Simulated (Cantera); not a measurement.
Standard-state values (1 bar) from the NASA 1993 polynomials, evaluated with Cantera. Values are per mole of reaction as written; species without (g) are pure solids or liquids, kept so even where they would boil at 1 bar. The tables hold silica as quartz up to 1696 K and as liquid above; real silica melts near 1996 K as cristobalite.

Nb + O2(g) = NbO2

| T (K) | ΔH° (kJ) | ΔS° (J/K) | ΔG° (kJ) | log10 K |
|---|---|---|---|---|
| 1623 | … | … | … | … |
| 1648 | … | … | … | … |
| 1673 | … | … | … | … |
| 1698 | -767.4 | -157.6 | -499.7 | 15.37 |
| 1723 | … | … | … | … |

### Question
What belongs in the gaps?

### Answer

- 1623, ΔH° (kJ): -768.5
- 1623, ΔS° (J/K): -158.3
- 1623, ΔG° (kJ): -511.5
- 1623, log10 K: 16.46
- 1648, ΔH° (kJ): -768.1
- 1648, ΔS° (J/K): -158.1
- 1648, ΔG° (kJ): -507.6
- 1648, log10 K: 16.09
- 1673, ΔH° (kJ): -767.7
- 1673, ΔS° (J/K): -157.8
- 1673, ΔG° (kJ): -503.6
- 1673, log10 K: 15.72
- 1723, ΔH° (kJ): -767.0
- 1723, ΔS° (J/K): -157.4
- 1723, ΔG° (kJ): -495.8
- 1723, log10 K: 15.03
